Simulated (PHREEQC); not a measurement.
Acid mine or pickling water: speciation

Model water analysis in mg/kgw, 87 °C, pH 3.51, pe 9.3: Na 154; K 3.99; Ca 159; Mg 31.2; Cl 85.9; S(6) as SO4 776; Mn(2) 1.85; Zn 14.3; Cu(2) 1.06; Li 2.69; Al 0.487.

Valence states are taken as typed.

All values are PHREEQC results (ion-association model, wateq4f.dat), not measurements.

Task: Give the saturation index SI = log(IAP/K) of Chalcanthite (CuSO4:5H2O), Epsomite (MgSO4:7H2O), Tenorite (CuO), before anything precipitates. Which could form?

Result: Chalcanthite -5.31; Epsomite -4.30; Tenorite -3.89. All of them are undersaturated. (pH 3.51.)

Away from 25 °C the constants follow the database's enthalpies or fits; those with neither stay at their 25 °C values.
